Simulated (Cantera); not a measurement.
An adiabatic, constant-volume homogeneous reactor starts with C2H4 : O2 : N2 : H2 = 1 : 1.76 : 6.64 : 0.21 (molar parts), equivalence ratio 1.8, at 1500 K and 101000 Pa.

Computed with Cantera and GRI-Mech 3.0 (53 species, 325 reactions). GRI-Mech 3.0 was tuned for natural gas; its chemistry of ethylene as a main component is partial and can be far from experiment. Above 3000 K some thermodynamic fits are extrapolated.

x: mole fraction; the columns are a selection and need not sum to one.

```
t (s)     T (K)  P (bar)  x C2H4     x O2     x CO   x CH2O       x O    x H2O2    x C2H2
--------  -----  -------  ------  -------  -------  -------  --------  --------  --------
1.00e-6    1500     1.01   0.104    0.183  1.47e-8  5.66e-9   3.92e-9  1.83e-11   1.06e-6
2.56e-6    1500     1.01   0.104    0.183  1.56e-7  5.55e-8   1.76e-8  1.91e-10   2.73e-6
6.54e-6    1500     1.01   0.104    0.183  3.47e-6  1.21e-6   2.40e-7   5.04e-9   7.45e-6
1.67e-5    1522     1.03  0.0982    0.177  0.00262  0.00104  0.000152   6.50e-5  0.000447
4.28e-5    3102     2.43  <1e-12      [?]    0.156      [?]       [?]   1.10e-7    <1e-12
0.000109   3055     2.40  <1e-12  0.00145    0.156  1.27e-8   0.00332   1.02e-7    <1e-12
0.000280   3047     2.40  <1e-12  0.00139    0.156  1.26e-8   0.00322   9.77e-8    <1e-12
0.000715   3046     2.39  <1e-12  0.00137    0.156  1.26e-8   0.00318   9.66e-8    <1e-12
0.00183    3046     2.39  <1e-12  0.00137    0.156  1.26e-8   0.00318   9.66e-8    <1e-12
0.00468    3046     2.39  <1e-12  0.00137    0.156  1.26e-8   0.00318   9.66e-8    <1e-12
0.0120     3046     2.39  <1e-12  0.00137    0.156  1.26e-8   0.00318   9.66e-8    <1e-12
0.0306     3046     2.39  <1e-12  0.00137    0.156  1.26e-8   0.00318   9.66e-8    <1e-12
0.0782     3046     2.39  <1e-12  0.00137    0.156  1.26e-8   0.00318   9.66e-8    <1e-12
0.200      3046     2.39  <1e-12  0.00137    0.156  1.26e-8   0.00318   9.66e-8    <1e-12
```

### Question
Fill in the missing entries.

### Answer

- 4.28e-5, x O2: 0.00129
- 4.28e-5, x CH2O: 1.50e-8
- 4.28e-5, x O: 0.00290
